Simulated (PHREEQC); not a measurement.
## Reverse-osmosis reject

Synthetic water in mmol/kgw, 25 °C, pH 6.53:

```csv
constituent,mmol/kgw
Na,172
K,7.24
Ca,3.14
Mg,6.15
Cl,169
S(6),12
Alkalinity (meq/kgw),7.99
Ba,0.02
```

Cl is adjusted to close the charge balance.
Valence states are taken as typed.

All values are PHREEQC results (Pitzer model, pitzer.dat), not measurements.

No solid was allowed to form.

Estimate the activity of water, density.

activity of water 0.994; density 1.006 g/cm³.

In which forms is C present?

HCO3- 67 %, CO2 33 % of the C.

Examples of supersaturated solids here: Barite. Others may be too. Species that the database lacks are ignored.
